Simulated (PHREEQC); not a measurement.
PHREEQC input (ion-association model, wateq4f.dat):

```
SOLUTION 1
  temp 25
  units mol/kgw
  pH 7 charge
  S(6) 0.00011
  Ag 0.00022
  N(5) 0.1372
  Na 0.13
  Cu(2) 0.0036
END
```

Output (species under 1e-08 mol/kgw left out):

```
Initial solution 1.

-----------------------------Solution composition------------------------------

	Elements           Molality       Moles

	Ag                2.200e-04   2.200e-04
	Cu(2)             3.600e-03   3.600e-03
	N(5)              1.372e-01   1.372e-01
	Na                1.300e-01   1.300e-01
	S(6)              1.100e-04   1.100e-04

----------------------------Description of solution----------------------------

                                       pH  =   5.099      Charge balance
                                       pe  =   4.000
                        Activity of water  =   0.995
                 Ionic strength (mol/kgw)  =   1.411e-01
                       Mass of water (kg)  =   1.000e+00
                 Total alkalinity (eq/kg)  =   8.269e-14
                       Temperature (°C)  =  25.00
                  Electrical balance (eq)  =   1.421e-13
 Percent error, 100*(Cat-|An|)/(Cat+|An|)  =   0.00
                               Iterations  =   9
                                  Total H  = 1.110125e+02
                                  Total O  = 5.591827e+01

----------------------------Distribution of species----------------------------

                                               Log       Log       Log    mole V
   Species          Molality    Activity  Molality  Activity     Gamma  cm³/mol

   H+              9.813e-06   7.962e-06    -5.008    -5.099    -0.091      0.00
   H2O             5.551e+01   9.954e-01     1.744    -0.002     0.000     18.07
Ag            2.200e-04
   Ag+             2.119e-04   1.616e-04    -3.674    -3.792    -0.118     (0)
   AgNO3           7.978e-06   8.241e-06    -5.098    -5.084     0.014     (0)
   AgSO4-          1.158e-07   8.829e-08    -6.936    -7.054    -0.118     (0)
Cu(2)         3.600e-03
   Cu+2            3.583e-03   1.300e-03    -2.446    -2.886    -0.440     (0)
   CuSO4           7.200e-06   7.438e-06    -5.143    -5.129     0.014     (0)
   Cu2(OH)2+2      3.417e-06   1.156e-06    -5.466    -5.937    -0.471     (0)
   CuOH+           2.184e-06   1.625e-06    -5.661    -5.789    -0.128     (0)
   Cu(OH)2         4.110e-07   4.245e-07    -6.386    -6.372     0.014     (0)
N(5)          1.372e-01
   NO3-            1.372e-01   9.943e-02    -0.863    -1.002    -0.140     (0)
   AgNO3           7.978e-06   8.241e-06    -5.098    -5.084     0.014     (0)
Na            1.300e-01
   Na+             1.300e-01   9.913e-02    -0.886    -1.004    -0.118     (0)
   NaSO4-          1.814e-05   1.392e-05    -4.741    -4.856    -0.115     (0)
S(6)          1.100e-04
   SO4-2           8.452e-05   2.802e-05    -4.073    -4.553    -0.480     (0)
   NaSO4-          1.814e-05   1.392e-05    -4.741    -4.856    -0.115     (0)
   CuSO4           7.200e-06   7.438e-06    -5.143    -5.129     0.014     (0)
   AgSO4-          1.158e-07   8.829e-08    -6.936    -7.054    -0.118     (0)
   HSO4-           2.880e-08   2.169e-08    -7.541    -7.664    -0.123     (0)

------------------------------Saturation indices-------------------------------

  Phase               SI** log IAP   log K(298 K,   1 atm)

  Ag2O             -9.97      2.61   12.58  Ag2O
  AgMetal           5.72     -7.79  -13.51  Ag
  Antlerite        -1.11      7.18    8.29  Cu3(OH)4SO4
  Brochantite      -0.85     14.49   15.34  Cu4(OH)6SO4
  Chalcanthite     -4.81     -7.45   -2.64  CuSO4:5H2O
  Cu(OH)2          -1.33      7.31    8.64  Cu(OH)2
  Cu2(OH)3NO3      -0.72      8.52    9.24  Cu2(OH)3NO3
  CuOCuSO4        -11.66     -0.13   11.53  CuO:CuSO4
  CuSO4           -10.45     -7.44    3.01  CuSO4
  H2(g)           -18.20    -21.35   -3.15  H2
  H2O(g)           -1.51     -0.00    1.51  H2O
  Langite          -2.31     14.48   16.79  Cu4(OH)6SO4:H2O
  Mirabilite       -5.47     -6.58   -1.11  Na2SO4:10H2O
  O2(g)           -46.80    -49.69   -2.89  O2
  Tenorite         -0.31      7.31    7.62  CuO
  Thenardite       -6.38     -6.56   -0.18  Na2SO4

**For a gas, SI = log10(fugacity). Fugacity = pressure * phi / 1 atm.
  For ideal gases, phi = 1.
```

This is a speciation only: nothing precipitates in the calculation. Species that the database lacks are ignored. Rows of some solids may be left out of the saturation table. The pe isn't typed and stays at its default of 4, so the indices of metals, sulfur and redox gases mean little.
